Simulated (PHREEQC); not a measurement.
PHREEQC input (Pitzer model, pitzer.dat):

```
SOLUTION 1
  temp 20
  units mol/kgw
  pH 7 charge
  Cl 8.1
  Mg 0.95
  Ca 3.1
END
```

Output (species under 1e-12 mol/kgw left out):

```
Initial solution 1.

-----------------------------Solution composition------------------------------

	Elements           Molality       Moles

	Ca                3.100e+00   3.100e+00
	Cl                8.100e+00   8.100e+00
	Mg                9.500e-01   9.500e-01

----------------------------Description of solution----------------------------

                                       pH  =   4.265      Charge balance
                                       pe  =   4.000
    Specific Conductance (µS/cm,  20°C)  = 122131
                        Density (g/cm³)  =   1.28443
                               Volume (L)  =   1.11684
                        Activity of water  =   0.610
                 Ionic strength (mol/kgw)  =   1.215e+01
                       Mass of water (kg)  =   1.000e+00
                 Total alkalinity (eq/kg)  =   3.825e-14
                       Temperature (°C)  =  20.00
                  Electrical balance (eq)  =   1.534e-12
 Percent error, 100*(Cat-|An|)/(Cat+|An|)  =   0.00
                               Iterations  =  15
                         Gamma iterations  =   6
                      Osmotic coefficient  =   2.26013
                         Density of water  =   0.99820
                                  Total H  = 1.110124e+02
                                  Total O  = 5.550622e+01

----------------------------Distribution of species----------------------------

                                                    MacInnes  MacInnes
                                MacInnes       Log       Log       Log    mole V
   Species          Molality    Activity  Molality  Activity     Gamma  cm³/mol

   H+              1.583e-06   5.433e-05    -5.800    -4.265     1.535      0.00
   OH-             3.142e-08   7.682e-11    -7.503   -10.115    -2.612     12.03
   H2O             5.551e+01   6.097e-01     1.744    -0.215     0.000     18.05
Ca            3.100e+00
   Ca+2            3.100e+00   1.708e+02     0.491     2.232     1.741    -12.49
Cl            8.100e+00
   Cl-             8.100e+00   6.456e+00     0.908     0.810    -0.099     20.76
Mg            9.500e-01
   Mg+2            9.500e-01   1.139e+02    -0.022     2.057     2.079    -15.12
   MgOH+           1.552e-06   1.273e-06    -5.809    -5.895    -0.086     (0)

------------------------------Saturation indices-------------------------------

  Phase               SI** log IAP   log K(293 K,   1 atm)

  Bischofite       -2.27      2.39    4.65  MgCl2:6H2O
  Brucite          -7.23    -18.17  -10.94  Mg(OH)2
  H2O(g)           -1.85     -0.21    1.63  H2O
  MgCl2_2H2O      -11.73      3.25   14.98  MgCl2:2H2O
  MgCl2_4H2O       -4.26      2.82    7.08  MgCl2:4H2O
  Portlandite     -12.81    -18.00   -5.19  Ca(OH)2

**For a gas, SI = log10(fugacity). Fugacity = pressure * phi / 1 atm.
  For ideal gases, phi = 1.
```

This is a speciation only: nothing precipitates in the calculation. Complexes and solids missing from the database can't appear. Rows of some solids may be left out of the saturation table. The pe isn't typed and stays at its default of 4, so the indices of metals, sulfur and redox gases mean little.
